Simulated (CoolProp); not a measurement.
The fluid at 299.59 K and 0.523 MPa is throttled through a valve to 0.0294 MPa with no heat exchange. The same conditions are run with several fluids, on thermodynamics alone (safety and materials aside).

Model: reference Helmholtz-energy equation of state of each fluid (R407C: Lemmon 2003; ethylene: Smukala 2000; CH2F2 (R32): Tillner-Roth 1997; R115: Lemmon 2016; CHF3 (R23): Penoncello 2003), in CoolProp. Blends and air are pseudo-pure fits.

```tsv
fluid	temperature change (K)	final density (kg/m³)
R407C	-10.8	1.06
ethylene	-5.1	0.337
CH2F2 (R32)	-13.3	0.645
R115	-7.3	1.88
CHF3 (R23)	-6.4	0.846
```
